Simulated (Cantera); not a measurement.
Standard-state values (1 bar) from the NASA 1993 polynomials, evaluated with Cantera. Values are per mole of reaction as written; species without (g) are pure solids or liquids, kept so even where they would boil at 1 bar.

4 NH₃(g) + 3 TiCl₃ → N(g) + 3 NH₄Cl + 3 TiCl₂

| T (K) | ΔH° (kJ) | ΔS° (J/K) | ΔG° (kJ) | log10 K |
|---|---|---|---|---|
| 425 | 342.1 | -461.2 | 538.1 | -66.14 |
| 475 | (withheld) | (withheld) | (withheld) | (withheld) |
| 525 | (withheld) | (withheld) | (withheld) | (withheld) |
| 575 | (withheld) | (withheld) | (withheld) | (withheld) |
| 625 | 367.9 | -408.1 | 623.0 | -52.07 |
| 675 | (withheld) | (withheld) | (withheld) | (withheld) |

Question: Complete the blanks.

Answer: 
- 475, ΔH° (kJ): 358.5
- 475, ΔS° (J/K): -425.2
- 475, ΔG° (kJ): 560.5
- 475, log10 K: -61.63
- 525, ΔH° (kJ): 361.1
- 525, ΔS° (J/K): -420.0
- 525, ΔG° (kJ): 581.6
- 525, log10 K: -57.86
- 575, ΔH° (kJ): 364.2
- 575, ΔS° (J/K): -414.3
- 575, ΔG° (kJ): 602.4
- 575, log10 K: -54.73
- 675, ΔH° (kJ): 372.2
- 675, ΔS° (J/K): -401.6
- 675, ΔG° (kJ): 643.3
- 675, log10 K: -49.78
